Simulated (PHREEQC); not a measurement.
0.5 mol of Quartz (SiO2) is brought to equilibrium with 1 kg of water holding 0.092 mol KCl, with rising amounts of BaCl2, at 25 °C. No CO2 enters from the air. The run lets Quartz precipitate or redissolve, and no other solid.

All values are PHREEQC results (Pitzer model, pitzer.dat), not measurements.

```
BaCl2 added (mol)    pH  dissolved Si (mol/kgw)
-----------------  ----  ----------------------
0                  6.79                0.000104
0.0208             6.78                0.000103
0.0625             6.76                0.000103
0.0833             6.75                0.000103
0.104              6.75                0.000103
0.146              6.73                0.000102
0.167              6.72                0.000102
0.188              6.71                0.000102
0.229              6.70                0.000102
0.25               6.69                0.000101
```
